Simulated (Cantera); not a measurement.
**Adiabatic ignition**

An adiabatic, constant-pressure homogeneous reactor starts with C2H4 : O2 : N2 = 1 : 1.5 : 5.64 (molar parts), at 1500 K and 0.670 bar.

Detailed kinetics in Cantera: GRI-Mech 3.0 (53 species, 325 reactions). GRI-Mech 3.0 was tuned for natural gas; its chemistry of ethylene as a main component is partial and can be far from experiment.

```json
[
 {"t (s)": "2.00e-6", "T (K)": "1500", "x C2H4": "0.123", "x O2": "0.184", "x HCN": "<1e-12", "x HO2": "4.82e-9", "x CH2O": "2.13e-9", "x C2H2": "2.01e-6"},
 {"t (s)": "9.25e-6", "T (K)": "1500", "x C2H4": "0.123", "x O2": "0.184", "x HCN": "<1e-12", "x HO2": "3.53e-7", "x CH2O": "1.40e-7", "x C2H2": "9.37e-6"},
 {"t (s)": "4.28e-5", "T (K)": "2160", "x C2H4": "0.0144", "x O2": "0.0673", "x HCN": "6.51e-6", "x HO2": "0.000265", "x CH2O": "0.00113", "x C2H2": "0.0239"},
 {"t (s)": "0.000198", "T (K)": "2823", "x C2H4": "9.74e-11", "x O2": "4.81e-5", "x HCN": "0.000143", "x HO2": "3.87e-8", "x CH2O": "4.05e-8", "x C2H2": "1.96e-6"},
 {"t (s)": "0.000917", "T (K)": "2744", "x C2H4": "<1e-12", "x O2": "0.000147", "x HCN": "1.38e-7", "x HO2": "8.62e-8", "x CH2O": "6.36e-9", "x C2H2": "<1e-12"},
 {"t (s)": "0.00424", "T (K)": "2722", "x C2H4": "<1e-12", "x O2": "0.000182", "x HCN": "9.36e-8", "x HO2": "9.72e-8", "x CH2O": "5.60e-9", "x C2H2": "<1e-12"},
 {"t (s)": "0.0196", "T (K)": "2722", "x C2H4": "<1e-12", "x O2": "0.000181", "x HCN": "9.52e-8", "x HO2": "9.72e-8", "x CH2O": "5.60e-9", "x C2H2": "<1e-12"},
 {"t (s)": "0.0908", "T (K)": "2722", "x C2H4": "<1e-12", "x O2": "0.000181", "x HCN": "9.52e-8", "x HO2": "9.72e-8", "x CH2O": "5.60e-9", "x C2H2": "<1e-12"},
 {"t (s)": "0.420", "T (K)": "2722", "x C2H4": "<1e-12", "x O2": "0.000181", "x HCN": "9.52e-8", "x HO2": "9.72e-8", "x CH2O": "5.60e-9", "x C2H2": "<1e-12"},
 {"t (s)": "1.95", "T (K)": "2722", "x C2H4": "<1e-12", "x O2": "0.000181", "x HCN": "9.52e-8", "x HO2": "9.72e-8", "x CH2O": "5.60e-9", "x C2H2": "<1e-12"},
 {"t (s)": "9.00", "T (K)": "2722", "x C2H4": "<1e-12", "x O2": "0.000181", "x HCN": "9.52e-8", "x HO2": "9.72e-8", "x CH2O": "5.60e-9", "x C2H2": "<1e-12"}
]
```
x: mole fraction; the columns are a selection and need not sum to one.

| Quantity | Value |
|---|---|
| time of steepest temperature rise | 45.2 µs |
| temperature at 9.00 s | 2722 K |
| equilibrium temperature | 2722 K |
| x(C2H4) at 9.00 s | <1e-12 (gas-phase equilibrium <1e-12) |
| x(O2) at 9.00 s | 0.000181 (gas-phase equilibrium 0.000181) |
| x(HCN) at 9.00 s | 9.52e-8 (gas-phase equilibrium 9.52e-8) |
